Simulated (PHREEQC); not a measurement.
# Reverse-osmosis reject (model solution)

A made-up water analysis in mmol/kgw, 25 °C, pH 6.74, pe 2.9: Na 60.6; K 10; Ca 31.5; Mg 4.89; Cl 4.38; S(6) 48.6; Alkalinity (meq/kgw) 40.8; Ba 0.06; Fe(2) 0.293; F 0.399; B 0.93; Zn 0.0229; Br 0.342.

Cl is adjusted to close the charge balance.
Valence states are taken as typed.

The numbers come from PHREEQC with the ion-association model, wateq4f.dat.

Precipitation was switched off in this run.

**Question.** What ionic strength does the model give?

**Answer.** ionic strength 0.161 mol/kgw.

**Question.** In which forms is Ca present?

**Answer.** Ca+2 55 %, CaSO4 36 %, CaHCO3+ 8.7 % of the Ca.

Examples of supersaturated solids here: Barite, Fluorite. Others may be too. Complexes and solids missing from the database can't appear. Real BF4- forms and hydrolyses slowly; the run takes it at equilibrium. Fluoro complexes past AlF4- and FeF3 are missing from the database. The database's zinc carbonate complexes are estimates, stronger than later reviews accept.
